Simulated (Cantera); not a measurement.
Standard-state values (1 bar) from the NASA 1993 polynomials, evaluated with Cantera. Values are per mole of reaction as written; species without (g) are pure solids or liquids, kept so even where they would boil at 1 bar.

2 Mg + O2(g) ⇌ 2 MgO

```tsv
T (K)	ΔH° (kJ)	ΔS° (J/K)	ΔG° (kJ)	log10 K	condensed phases
898	-1200.0	-212.4	-1009.2	58.70	Mg(s), MgO(s)
998	-1216.8	-230.7	-986.6	51.64	Mg(l), MgO(s)
1098	…	…	…	…	Mg(l), MgO(s)
1198	-1216.9	-230.7	-940.5	41.01	Mg(l), MgO(s)
1298	-1216.8	-230.7	-917.4	36.92	Mg(l), MgO(s)
1398	…	…	…	…	Mg(l), MgO(s)
1498	-1216.5	-230.4	-871.3	30.38	Mg(l), MgO(s)
1598	…	…	…	…	Mg(l), MgO(s)
1698	…	…	…	…	Mg(l), MgO(s)
```

Q: Some entries are withheld; supply them.

A: 
- 1098, ΔH° (kJ): -1216.9
- 1098, ΔS° (J/K): -230.7
- 1098, ΔG° (kJ): -963.6
- 1098, log10 K: 45.84
- 1398, ΔH° (kJ): -1216.7
- 1398, ΔS° (J/K): -230.6
- 1398, ΔG° (kJ): -894.4
- 1398, log10 K: 33.42
- 1598, ΔH° (kJ): -1216.2
- 1598, ΔS° (J/K): -230.3
- 1598, ΔG° (kJ): -848.3
- 1598, log10 K: 27.73
- 1698, ΔH° (kJ): -1215.9
- 1698, ΔS° (J/K): -230.1
- 1698, ΔG° (kJ): -825.2
- 1698, log10 K: 25.39
